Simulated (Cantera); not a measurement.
Reactions in the system H-Mg-O

Standard-state values (1 bar) from the NASA 1993 polynomials, evaluated with Cantera. Values are per mole of reaction as written; species without (g) are pure solids or liquids, kept so even where they would boil at 1 bar.

O₂(g) + 2 H₂O(g) + 2 Mg = 2 Mg(OH)₂

| T (K) | ΔH° (kJ) | ΔS° (J/K) | ΔG° (kJ) | log10 K | condensed phases |
|---|---|---|---|---|---|
| 723 | -1349.1 | -489.3 | -995.4 | 71.91 | Mg(s), Mg(OH)₂(s) |
| 773 | -1346.7 | -486.0 | -971.0 | 65.61 | Mg(s), Mg(OH)₂(s) |
| 823 | -1344.2 | -482.9 | -946.8 | 60.09 | Mg(s), Mg(OH)₂(s) |
| 873 | -1341.8 | -480.1 | -922.7 | 55.21 | Mg(s), Mg(OH)₂(s) |
| 923 | -1339.4 | -477.5 | -898.7 | 50.86 | Mg(s), Mg(OH)₂(s) |
| 973 | -1354.0 | -493.4 | -874.0 | 46.92 | Mg(l), Mg(OH)₂(s) |
